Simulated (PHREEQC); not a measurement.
Hard or scaling water (model solution)

Make-up at 20 °C: 0.0074 mol/kgw CaCl2, 0.0009 mol/kgw Na2SO4 and 4.2e-05 mol/kgw MgSO4. Closed to the air; pH follows from the charge balance.

Model: ion-association model, wateq4f.dat, run in PHREEQC.

Problem. Give the saturation index SI = log(IAP/K) of Gypsum (CaSO4:2H2O), Epsomite (MgSO4:7H2O), before anything precipitates. Which could form?

Solution. Gypsum -1.25; Epsomite -5.90. All of them are undersaturated.
